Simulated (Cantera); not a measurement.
Standard-state values (1 bar) from the NASA 1993 polynomials, evaluated with Cantera. Values are per mole of reaction as written; species without (g) are pure solids or liquids, kept so even where they would boil at 1 bar.

Pb + 2 HCl(g) = H2(g) + PbCl2, with ΔH° = -174.8 kJ and ΔS° = -171.8 J/K at 300 K.

Q: How far is the shortcut ΔG° ≈ ΔH°(300 K) − T·ΔS°(300 K) from the full temperature-dependent value at 1300, 1325, 1350, 1375, 1400, 1425, 1450 K?

A: 
```csv
T (K),shortcut (kJ),full (kJ),difference (kJ),difference in log10 K,condensed phases
1300,48.6,13.6,35.0,-1.41,"Pb(l), PbCl2(l)"
1325,52.9,16.1,36.8,-1.45,"Pb(l), PbCl2(l)"
1350,57.2,18.7,38.5,-1.49,"Pb(l), PbCl2(l)"
1375,61.5,21.2,40.3,-1.53,"Pb(l), PbCl2(l)"
1400,65.8,23.7,42.1,-1.57,"Pb(l), PbCl2(l)"
1425,70.1,26.1,43.9,-1.61,"Pb(l), PbCl2(l)"
1450,74.4,28.6,45.8,-1.65,"Pb(l), PbCl2(l)"
```
The shortcut ignores heat capacities and the phase changes listed.
